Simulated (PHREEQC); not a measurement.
Dissolve 0.0016 mol NH4HF2 and 0.00039 mol (NH4)2SiF6 per kg of water at 25 °C. Closed to the air; pH follows from the charge balance.

Model: ion-association model, phreeqc.dat, run in PHREEQC.

Give the saturation index SI = log(IAP/K) of Quartz (SiO2), SiO2(a) (SiO2), Chalcedony (SiO2), before anything precipitates. Which could form?

Quartz -0.24; SiO2(a) -1.51; Chalcedony -0.67. All of them are undersaturated. (pH 3.35.)

SiF6-2 is the database's only silicon fluoride.
